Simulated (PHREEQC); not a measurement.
PHREEQC input (Pitzer model, pitzer.dat):

```
SOLUTION 1
  temp 25
  units mol/kgw
  pH 7 charge
  Na 5.03
  S(6) 0.025
  K 0.05
  Cl 0.63
END
```

Output (species under 1e-10 mol/kgw left out):

```
Initial solution 1.

-----------------------------Solution composition------------------------------

	Elements           Molality       Moles

	Cl                6.300e-01   6.300e-01
	K                 5.000e-02   5.000e-02
	Na                5.030e+00   5.030e+00
	S(6)              2.500e-02   2.500e-02

----------------------------Description of solution----------------------------

                                       pH  =  14.800      Charge balance
                                       pe  =   4.000
    Specific Conductance (µS/cm,  25°C)  = 421646
                        Density (g/cm³)  =   1.17297
                               Volume (L)  =   1.03768
                        Activity of water  =   0.794
                 Ionic strength (mol/kgw)  =   5.105e+00
                       Mass of water (kg)  =   1.000e+00
                 Total alkalinity (eq/kg)  =   4.400e+00
                       Temperature (°C)  =  25.00
                  Electrical balance (eq)  =  -3.006e-08
 Percent error, 100*(Cat-|An|)/(Cat+|An|)  =  -0.00
                               Iterations  =  16
                         Gamma iterations  =   5
                      Osmotic coefficient  =   1.26215
                         Density of water  =   0.99704
                                  Total H  = 1.154124e+02
                                  Total O  = 6.000622e+01

----------------------------Distribution of species----------------------------

                                                    MacInnes  MacInnes
                                MacInnes       Log       Log       Log    mole V
   Species          Molality    Activity  Molality  Activity     Gamma  cm³/mol

   OH-             4.400e+00   5.077e+00     0.643     0.706     0.062      3.56
   H2O             5.551e+01   7.942e-01     1.744    -0.100     0.000     18.07
Cl            6.300e-01
   Cl-             6.300e-01   3.746e-01    -0.201    -0.426    -0.226     19.95
K             5.000e-02
   K+              5.000e-02   5.754e-02    -1.301    -1.240     0.061     11.73
Na            5.030e+00
   Na+             5.030e+00   4.505e+00     0.702     0.654    -0.048      1.05
S(6)          2.500e-02
   SO4-2           2.500e-02   4.092e-04    -1.602    -3.388    -1.786     25.41

------------------------------Saturation indices-------------------------------

  Phase               SI** log IAP   log K(298 K,   1 atm)

  Arcanite         -3.99     -5.87   -1.88  K2SO4
  Glaserite        -6.04     -9.84   -3.80  NaK3(SO4)2
  H2O(g)           -1.60     -0.10    1.50  H2O
  Halite           -1.35      0.23    1.58  NaCl
  Mirabilite       -1.84     -3.08   -1.24  Na2SO4:10H2O
  Misenite       -111.63   -122.44  -10.81  K8H6(SO4)7
  Sylvite          -2.57     -1.67    0.90  KCl
  Thenardite       -1.78     -2.08   -0.30  Na2SO4

**For a gas, SI = log10(fugacity). Fugacity = pressure * phi / 1 atm.
  For ideal gases, phi = 1.
```

No solid was allowed to form. Species that the database lacks are ignored. In brines, pH and single-ion activities rest on the MacInnes convention. Rows of some solids may be left out of the saturation table. The pe isn't typed and stays at its default of 4, so the indices of metals, sulfur and redox gases mean little.
